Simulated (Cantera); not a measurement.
Source: NASA polynomial tables (part measured, part estimated), evaluated in Cantera. Values are per mole of reaction as written; species without (g) are pure solids or liquids, kept so even where they would boil at 1 bar.

O3(g) + C + 2 K ⇌ K2CO3, with ΔH° = -1292.0 kJ and ΔS° = -218.5 J/K at 300 K.

How far is the shortcut ΔG° ≈ ΔH°(300 K) − T·ΔS°(300 K) from the full temperature-dependent value at 350, 500, 650, 800, 950, 1100, 1250, 1400 K?


```csv
T (K),shortcut (kJ),full (kJ),difference (kJ),difference in log10 K,condensed phases
350,-1215.5,-1215.3,-0.2,0.02,"C(graphite), K(l), K2CO3(s)"
500,-1182.7,-1180.9,-1.8,0.19,"C(graphite), K(l), K2CO3(s)"
650,-1149.9,-1147.2,-2.8,0.22,"C(graphite), K(l), K2CO3(s)"
800,-1117.2,-1114.3,-2.8,0.18,"C(graphite), K(l), K2CO3(s)"
950,-1084.4,-1082.6,-1.8,0.10,"C(graphite), K(l), K2CO3(s)"
1100,-1051.6,-1051.9,0.3,-0.01,"C(graphite), K(l), K2CO3(s)"
1250,-1018.8,-1024.2,5.3,-0.22,"C(graphite), K(l), K2CO3(l)"
1400,-986.1,-999.3,13.2,-0.49,"C(graphite), K(l), K2CO3(l)"
```
The shortcut ignores heat capacities and the phase changes listed.
